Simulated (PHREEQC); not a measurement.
Make-up at 25 °C: 0.33 mol/kgw CdCl2, 0.053 mol/kgw NiCl2, 0.0082 mol/kgw NaHCO3 and 0.03 mol/kgw HI. Closed to the air; pH follows from the charge balance.

All values are PHREEQC results (ion-association model, wateq4f.dat), not measurements.

Give the saturation index SI = log(IAP/K) of Halite (NaCl), Otavite (CdCO3), before anything precipitates. Which could form?

Halite -4.50; Otavite -5.28. All of them are undersaturated. (pH 1.77.)
